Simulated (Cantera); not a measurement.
An adiabatic, constant-pressure homogeneous reactor starts with 10.1 % C2H4, 18.9 % O2, 71.0 % N2, equivalence ratio 1.6, at 1300 K and 0.612 atm.

Detailed kinetics in Cantera: GRI-Mech 3.0 (53 species, 325 reactions). GRI-Mech 3.0 was tuned for natural gas; its chemistry of ethylene as a main component is partial and can be far from experiment.

One state of this run: T (K) = 2728; x C2H4 = <1e-12; x O2 = 0.00135; x CH2O = 2.08e-9; x HCO = 1.79e-7; x H = 0.0197; x C2H6 = <1e-12. x: mole fraction; the columns are a selection and need not sum to one.

Q: Which value of t (s) does it belong to?
A) 5.21e-5
B) 0.00566
C) 0.000133
D) 2.04e-5

A: B, 0.00566
